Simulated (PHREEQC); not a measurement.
A solution holds 1.2 mmol/kgw MgCl2, 0.15 mmol/kgw NaHCO3 and 0.25 mmol/kgw H4SiO4, at 20 °C. Closed to the air; pH follows from the charge balance.

The numbers come from PHREEQC with the ion-association model, phreeqc.dat.

### Question
Give the saturation index SI = log(IAP/K) of Chalcedony (SiO2), SiO2(a) (SiO2), before anything precipitates. Which could form?

### Answer
Chalcedony +0.00; SiO2(a) -0.85. All of them are undersaturated. (pH 7.89.)
